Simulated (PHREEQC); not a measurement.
Dissolve 0.55 mmol/kgw CaSO4, 2.2 mmol/kgw NaF and 0.021 mmol/kgw H4SiO4 at 25 °C. Closed to the air; pH follows from the charge balance.

All values are PHREEQC results (ion-association model, phreeqc.dat), not measurements.

**Question.** Give the saturation index SI = log(IAP/K) of Fluorite (CaF2), Quartz (SiO2), before anything precipitates. Which could form?

**Answer.** Fluorite +1.82; Quartz -0.70. Supersaturated: Fluorite. (pH 7.24.)

SiF6-2 is the database's only silicon fluoride.

A positive SI says that a solid can form, not how fast.
